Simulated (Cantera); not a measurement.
Cantera run, input and output.

```python
import numpy as np
import cantera as ct

gas = ct.Solution("gri30.yaml")
gas.TP = 300, 101325
flame = ct.CounterflowDiffusionFlame(gas, width=0.02)
flame.fuel_inlet.X, flame.fuel_inlet.T = {'C2H6': 1, 'N2': 0.53}, 500
flame.oxidizer_inlet.X, flame.oxidizer_inlet.T = {'O2': 0.23, 'N2': 0.77}, 350
flame.set_refine_criteria(ratio=3, slope=0.12, curve=0.24, prune=0.03)
show = ['OH', 'H', 'NO', 'CO', 'C2H2']

rows = []
print(f"{'mdot':>8s}{'a_max':>10s}{'a_mean':>10s}{'Tmax/K':>9s}" + "".join(f"{s:>11s}" for s in show) + "   (peak mole fractions)")
for i, mdot in enumerate([0.25, 0.35, 0.48, 0.66, 0.92, 1.3, 1.7, 2.4, 3.3, 4.6]):  # kg/m2/s on the oxidiser side
    flame.oxidizer_inlet.mdot, flame.fuel_inlet.mdot = mdot, 0.82 * mdot
    flame.solve(loglevel=0, auto=(i == 0))
    if flame.T.max() < max(500, 350) + 100:
        print(f"{mdot:8.3g}  no burning solution found from the previous one")
        break
    dT = np.abs(np.gradient(flame.T, flame.grid))
    rows.append([flame.strain_rate("max"), flame.strain_rate("mean"), flame.T.max(),
                 *(flame.X[gas.species_index(s)].max() for s in show), max(dT[0], dT[-1]) / dT.max()])
    print(f"{mdot:8.3g}{rows[-1][0]:10.1f}{rows[-1][1]:10.1f}{rows[-1][2]:9.1f}" + "".join(f"{x:11.3e}" for x in rows[-1][3:-1]))
```

Result:

```
    mdot     a_max    a_mean   Tmax/K         OH          H         NO         CO       C2H2   (peak mole fractions)
    0.25     169.6      26.7   2101.2  8.081e-03  4.281e-03  2.810e-04  6.532e-02  3.880e-02
    0.35     227.9      37.4   2079.7  8.075e-03  4.575e-03  2.640e-04  6.496e-02  3.713e-02
    0.48     301.6      51.3   2060.7  8.055e-03  4.854e-03  2.475e-04  6.463e-02  3.557e-02
    0.66     400.7      70.6   2041.4  7.997e-03  5.127e-03  2.291e-04  6.430e-02  3.387e-02
    0.92     540.7      98.4   2024.1  7.952e-03  5.424e-03  2.096e-04  6.420e-02  3.221e-02
     1.3     737.3     139.0   2001.8  7.778e-03  5.676e-03  1.847e-04  6.407e-02  3.018e-02
     1.7     938.0     181.8   1983.9  7.601e-03  5.845e-03  1.638e-04  6.421e-02  2.848e-02
     2.4    1277.4     256.6   1956.8  7.248e-03  5.968e-03  1.338e-04  6.463e-02  2.590e-02
     3.3    1701.3     352.9   1927.7  6.807e-03  5.973e-03  1.046e-04  6.547e-02  2.309e-02
     4.6    2293.5     491.9   1891.3  6.189e-03  5.798e-03  7.317e-05  6.692e-02  1.961e-02
```

Model: GRI-Mech 3.0 (53 species, 325 reactions), integrated in Cantera. GRI-Mech 3.0 has no aromatics or soot, which form on the fuel side of real flames. The maximum strain rate includes the flame's own expansion and is several times the mean.
